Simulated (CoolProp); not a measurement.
Vapour pressure (bar) of CF3OCH3 (HFE-143m): the reference equation beside estimates from Tc = 377.9 K, pc = 36.45 bar, ω = 0.289. Clausius-Clapeyron is anchored at 281.1 K with a constant enthalpy of vaporisation of 19.20 kJ/mol.

Model: reference Helmholtz-energy equation of state, Akasaka 2012, in CoolProp.

```json
[
 {"T (K)": "281.1", "reference": "3.374", "Clausius-Clapeyron": "3.374", "van der Waals": "…", "Soave-Redlich-Kwong": "3.399", "Peng-Robinson": "3.369"},
 {"T (K)": "289", "reference": "4.354", "Clausius-Clapeyron": "4.223", "van der Waals": "11.30", "Soave-Redlich-Kwong": "4.397", "Peng-Robinson": "4.349"},
 {"T (K)": "296.8", "reference": "5.520", "Clausius-Clapeyron": "5.210", "van der Waals": "12.82", "Soave-Redlich-Kwong": "5.585", "Peng-Robinson": "5.517"},
 {"T (K)": "304.7", "reference": "6.925", "Clausius-Clapeyron": "6.375", "van der Waals": "14.48", "Soave-Redlich-Kwong": "7.020", "Peng-Robinson": "6.929"},
 {"T (K)": "312.6", "reference": "8.583", "Clausius-Clapeyron": "7.721", "van der Waals": "16.28", "Soave-Redlich-Kwong": "…", "Peng-Robinson": "8.598"},
 {"T (K)": "320.4", "reference": "10.49", "Clausius-Clapeyron": "9.242", "van der Waals": "18.18", "Soave-Redlich-Kwong": "10.67", "Peng-Robinson": "…"},
 {"T (K)": "328.3", "reference": "12.74", "Clausius-Clapeyron": "10.99", "van der Waals": "20.24", "Soave-Redlich-Kwong": "12.96", "Peng-Robinson": "12.79"},
 {"T (K)": "336.2", "reference": "…", "Clausius-Clapeyron": "12.97", "van der Waals": "22.44", "Soave-Redlich-Kwong": "15.60", "Peng-Robinson": "15.41"},
 {"T (K)": "344.1", "reference": "18.28", "Clausius-Clapeyron": "15.18", "van der Waals": "24.78", "Soave-Redlich-Kwong": "18.61", "Peng-Robinson": "18.41"},
 {"T (K)": "351.9", "reference": "21.60", "Clausius-Clapeyron": "17.62", "van der Waals": "27.23", "Soave-Redlich-Kwong": "21.98", "Peng-Robinson": "21.78"}
]
```

Task: What belongs in the gaps?

Result: 
- 281.1, van der Waals: 9.889
- 312.6, Soave-Redlich-Kwong: 8.715
- 320.4, Peng-Robinson: 10.53
- 336.2, reference: 15.32

Absolute difference from the reference over all 10 rows, mean and median: Clausius-Clapeyron 10.3 and 11.0 %, van der Waals 92.4 and 81.5 %, Soave-Redlich-Kwong 1.5 and 1.6 %, Peng-Robinson 0.3 and 0.3 %.
